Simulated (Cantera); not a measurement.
A freely propagating, adiabatic, planar premixed flame of C2H6 : O2 : N2 = 1 : 2.69 : 10.5 (molar parts), equivalence ratio 1.3, unburnt at 348 K and 2.17 atm; mixture-averaged transport, grid criteria slope 0.08 and curve 0.16, no radiation.

Cantera simulation using GRI-Mech 3.0 (53 species, 325 reactions); the numbers are that mechanism's predictions, not measurements. Burning velocities carry a grid error of a few per cent, more on coarse grids.

x: mole fraction of selected species; z is measured from the peak of heat release.

| z (mm) | T (K) | u (m/s) | x C2H6 | x O2 | x N2O | x C2H | x H | x HCN |
|---|---|---|---|---|---|---|---|---|
| -0.698 | 348 | 0.330 | 0.0704 | 0.189 | <1e-8 | <1e-8 | <1e-8 | <1e-8 |
| -0.465 | 351 | 0.334 | 0.0701 | 0.188 | <1e-8 | <1e-8 | <1e-8 | <1e-8 |
| -0.349 | 366 | 0.349 | 0.0696 | 0.186 | <1e-8 | <1e-8 | <1e-8 | 4.45e-8 |
| -0.233 | 477 | 0.462 | 0.0665 | 0.176 | <1e-8 | <1e-8 | <1e-8 | 6.01e-7 |
| -0.116 | 981 | 0.984 | 0.0435 | 0.126 | 1.36e-8 | <1e-8 | 8.65e-6 | 5.35e-6 |
| -0.0581 | 1403 | 1.44 | 0.0172 | 0.0804 | 2.95e-8 | 3.02e-8 | 0.000207 | 1.14e-5 |
| 0 | 1777 | 1.86 | 0.000968 | 0.0351 | 4.64e-8 | 1.60e-6 | 0.00200 | 2.10e-5 |
| 0.0581 | 1949 | 2.04 | … | … | 4.69e-8 | … | … | … |
| 0.116 | 2000 | 2.09 | 3.06e-8 | 0.00356 | 3.84e-8 | 6.69e-7 | 0.00575 | 2.25e-5 |
| 0.233 | 2030 | 2.11 | <1e-8 | 0.000767 | 2.65e-8 | 2.84e-8 | 0.00557 | 1.13e-5 |
| 0.465 | 2055 | 2.13 | <1e-8 | … | … | <1e-8 | … | … |
| 0.930 | 2077 | 2.15 | <1e-8 | 0.000138 | 1.28e-8 | <1e-8 | 0.00281 | 8.48e-7 |
| 1.86 | 2093 | 2.17 | <1e-8 | 4.68e-5 | <1e-8 | <1e-8 | 0.00161 | 1.93e-7 |

Problem. Fill in the missing entries.

Solution. 
- 0.0581, x C2H6: 4.10e-6
- 0.0581, x O2: 0.0113
- 0.0581, x C2H: 2.50e-6
- 0.0581, x H: 0.00462
- 0.0581, x HCN: 2.71e-5
- 0.465, x O2: 0.000314
- 0.465, x N2O: 1.87e-8
- 0.465, x H: 0.00428
- 0.465, x HCN: 3.63e-6
